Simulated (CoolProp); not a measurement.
Vapour-liquid equilibrium of R134a (1) + CF3OCH3 (HFE-143m) (2) at 0.0943 MPa; x and y are mole fractions of (1).

Model: multi-fluid Helmholtz-energy mixture model, Tillner-Roth 1994 and Akasaka 2012; pair parameters Bell 2016, in CoolProp.

### Question
Give the bubble temperature and the first vapour's composition at x = 0.05, 0.275, 0.8. Is there an azeotrope?

### Answer
x = 0.05: -25.4 °C, y = 0.059; x = 0.275: -26.3 °C, y = 0.303; x = 0.8: -27.4 °C, y = 0.809. No azeotrope shows between x = 0.05 and 0.95.

Pair parameters are fitted to limited data, so mixtures are less certain than the pure fluids.
